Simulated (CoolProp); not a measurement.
The fluid at 298.15 K and 0.162 MPa flows at 1.1 m/s in a round tube of 1 mm bore and 15 µm roughness, fully developed (64/Re and Nu = 3.66 if laminar; Colebrook and Gnielinski if turbulent). The same conditions are run with several fluids, on thermodynamics alone (safety and materials aside).

Computed with CoolProp (reference Helmholtz-energy equation of state of each fluid (C2F6 (R116): Lemmon 2006; CHF3 (R23): Penoncello 2003; c-C4F8 (RC318): Platzer 1990; methane: Setzmann 1991; propane: Lemmon 2009)). The equations of Platzer and Polt are older, rougher fits.

| fluid | Reynolds number | Darcy friction factor | pressure drop (Pa/m) | heat-transfer coefficient (W/(m² K)) | mass flow (kg/h) |
|---|---|---|---|---|---|
| C2F6 (R116) | 715 | 0.0895 | 497 | 54.2 | 0.0285 |
| CHF3 (R23) | 342 | 0.187 | 525 | 50.2 | 0.0144 |
| c-C4F8 (RC318) | 1360 | 0.0470 | 390 | 44.1 | 0.0428 |
| methane | 103 | 0.620 | 394 | 125 | 0.00327 |
| propane | 400 | 0.160 | 287 | 67.1 | 0.00920 |

Transport values come from each fluid's own correlations; those of C2F6 (R116), c-C4F8 (RC318) are estimates that may be off by 10 % or more.
